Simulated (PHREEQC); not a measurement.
Part of a PHREEQC output (ion-association model, phreeqc.dat) (species under 1e-09 mol/kgw left out):

```
Initial solution 1.

-----------------------------Solution composition------------------------------

	Elements           Molality       Moles

	Cl                2.400e-03   2.400e-03
	Na                2.200e-03   2.200e-03
	S(6)              2.311e-01   2.311e-01
	Zn                2.300e-01   2.300e-01

----------------------------Description of solution----------------------------

                                       pH  =   3.312      Charge balance
                                       pe  =   4.000
    Specific Conductance (µS/cm,  50°C)  = 19968
                        Density (g/cm³)  =   1.02437
                               Volume (L)  =   1.01269
                        Activity of water  =   0.995
                 Ionic strength (mol/kgw)  =   4.355e-01
                       Mass of water (kg)  =   1.000e+00
                 Total alkalinity (eq/kg)  =  -2.400e-03
                       Temperature (°C)  =  50.00
                  Electrical balance (eq)  =   2.122e-09
 Percent error, 100*(Cat-|An|)/(Cat+|An|)  =   0.00
                               Iterations  =   8
                                  Total H  = 1.110148e+02
                                  Total O  = 5.643062e+01

----------------------------Distribution of species----------------------------

                                               Log       Log       Log    mole V
   Species          Molality    Activity  Molality  Activity     Gamma  cm³/mol

   H+              6.404e-04   4.874e-04    -3.194    -3.312    -0.119      0.00
   H2O             5.551e+01   9.947e-01     1.744    -0.002     0.000     18.23
Cl            2.400e-03
   Cl-             2.049e-03   1.327e-03    -2.688    -2.877    -0.189     18.93
   ZnCl+           3.499e-04   2.271e-04    -3.456    -3.644    -0.188      2.44
   ZnCl2           3.130e-07   3.460e-07    -6.504    -6.461     0.044     66.05
   ZnOHCl          1.865e-09   2.062e-09    -8.729    -8.686     0.044     (0)
Na            2.200e-03
   Na+             2.022e-03   1.431e-03    -2.694    -2.844    -0.150      0.18
   NaSO4-          1.775e-04   1.224e-04    -3.751    -3.912    -0.161     18.72
S(6)          2.311e-01
   ZnSO4           8.592e-02   9.498e-02    -1.066    -1.022     0.044     18.77
   SO4-2           7.227e-02   1.475e-02    -1.141    -1.831    -0.690     19.06
   Zn(SO4)2-2      3.549e-02   9.535e-03    -1.450    -2.021    -0.571      6.03
   HSO4-           1.760e-03   1.267e-03    -2.754    -2.897    -0.143     41.95
   NaSO4-          1.775e-04   1.224e-04    -3.751    -3.912    -0.161     18.72
Zn            2.300e-01
   Zn+2            1.082e-01   2.300e-02    -0.966    -1.638    -0.673    -25.37
   ZnSO4           8.592e-02   9.498e-02    -1.066    -1.022     0.044     18.77
   Zn(SO4)2-2      3.549e-02   9.535e-03    -1.450    -2.021    -0.571      6.03
   ZnCl+           3.499e-04   2.271e-04    -3.456    -3.644    -0.188      2.44
   ZnOH+           4.112e-07   2.961e-07    -6.386    -6.529    -0.143     (0)
   ZnCl2           3.130e-07   3.460e-07    -6.504    -6.461     0.044     66.05
   ZnOHCl          1.865e-09   2.062e-09    -8.729    -8.686     0.044     (0)

------------------------------Saturation indices-------------------------------

  Phase               SI** log IAP   log K(323 K,   1 atm)

  H2(g)           -14.74    -17.87   -3.14  H2
  H2O(g)           -0.92     -0.00    0.92  H2O
  Halite           -7.31     -5.72    1.59  NaCl
  O2(g)           -46.16    -49.19   -3.03  O2
  Zn(OH)2(e)       -6.52      4.98   11.50  Zn(OH)2

**For a gas, SI = log10(fugacity). Fugacity = pressure * phi / 1 atm.
  For ideal gases, phi = 1.
```

Problem. What share of the S does its main species hold, and what mean charge does dissolved S carry?

Solution. ZnSO4 holds 37 % of the S; over all its species the charge per S is -0.94.

Precipitation was switched off in this run. Constants without temperature data keep their 25 °C values here. Rows of some solids may be left out of the saturation table. The pe isn't typed and stays at its default of 4, so the indices of metals, sulfur and redox gases mean little. The printed conductance leaves out ions that have no diffusion coefficient in the database. Solids whose constants lack an enthalpy keep their 25 °C log K in the table.
